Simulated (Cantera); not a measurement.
An adiabatic, constant-volume homogeneous reactor starts with CH4 : O2 : N2 = 1 : 3.39 : 12.7 (molar parts), equivalence ratio 0.59, at 1800 K and 140000 Pa. Integrator tolerance rtol = 1e-08.

Detailed kinetics in Cantera: GRI-Mech 3.0 (53 species, 325 reactions).

Q: What does this change do: pressure from 140000 Pa to 92000 Pa?

A: 
```csv
quantity,before,after
time of steepest temperature rise,77.1 µs,0.113 ms
temperature at 0.200 s,2814 K,2785 K
equilibrium temperature,2814 K,2785 K
x(CH4) at 0.200 s,<1e-12 (gas-phase equilibrium <1e-12),<1e-12 (gas-phase equilibrium <1e-12)
x(O2) at 0.200 s,0.0706 (gas-phase equilibrium 0.0706),0.0711 (gas-phase equilibrium 0.0711)
x(HO2) at 0.200 s,1.56e-5 (gas-phase equilibrium 1.56e-5),1.32e-5 (gas-phase equilibrium 1.32e-5)
x(H2O2) at 0.200 s,4.91e-7 (gas-phase equilibrium 4.91e-7),3.72e-7 (gas-phase equilibrium 3.72e-7)
x(HCO) at 0.200 s,1.50e-8 (gas-phase equilibrium 1.50e-8),1.25e-8 (gas-phase equilibrium 1.25e-8)
x(CH2O) at 0.200 s,8.32e-11 (gas-phase equilibrium 8.32e-11),6.23e-11 (gas-phase equilibrium 6.23e-11)
```

Q: What does this change do: initial temperature 1800 to 1175 K?

A: 
| quantity | before | after |
|---|---|---|
| time of steepest temperature rise | 77.1 µs | 35.7 ms |
| temperature at 0.200 s | 2814 K | 2536 K |
| equilibrium temperature | 2814 K | 2536 K |
| x(CH4) at 0.200 s | <1e-12 (gas-phase equilibrium <1e-12) | <1e-12 (gas-phase equilibrium <1e-12) |
| x(O2) at 0.200 s | 0.0706 (gas-phase equilibrium 0.0706) | 0.0734 (gas-phase equilibrium 0.0734) |
| x(HO2) at 0.200 s | 1.56e-5 (gas-phase equilibrium 1.56e-5) | 9.83e-6 (gas-phase equilibrium 9.83e-6) |
| x(H2O2) at 0.200 s | 4.91e-7 (gas-phase equilibrium 4.91e-7) | 3.93e-7 (gas-phase equilibrium 3.93e-7) |
| x(HCO) at 0.200 s | 1.50e-8 (gas-phase equilibrium 1.50e-8) | 1.41e-9 (gas-phase equilibrium 1.41e-9) |
| x(CH2O) at 0.200 s | 8.32e-11 (gas-phase equilibrium 8.32e-11) | 1.00e-11 (gas-phase equilibrium 1.00e-11) |

Q: What does this change do: pressure from 140000 Pa to 500000 Pa?

A: 
| quantity | before | after |
|---|---|---|
| time of steepest temperature rise | 77.1 µs | 25.4 µs |
| temperature at 0.200 s | 2814 K | 2899 K |
| equilibrium temperature | 2814 K | 2899 K |
| x(CH4) at 0.200 s | <1e-12 (gas-phase equilibrium <1e-12) | <1e-12 (gas-phase equilibrium <1e-12) |
| x(O2) at 0.200 s | 0.0706 (gas-phase equilibrium 0.0706) | 0.0692 (gas-phase equilibrium 0.0692) |
| x(HO2) at 0.200 s | 1.56e-5 (gas-phase equilibrium 1.56e-5) | 2.57e-5 (gas-phase equilibrium 2.57e-5) |
| x(H2O2) at 0.200 s | 4.91e-7 (gas-phase equilibrium 4.91e-7) | 1.11e-6 (gas-phase equilibrium 1.11e-6) |
| x(HCO) at 0.200 s | 1.50e-8 (gas-phase equilibrium 1.50e-8) | 2.43e-8 (gas-phase equilibrium 2.43e-8) |
| x(CH2O) at 0.200 s | 8.32e-11 (gas-phase equilibrium 8.32e-11) | 1.85e-10 (gas-phase equilibrium 1.85e-10) |
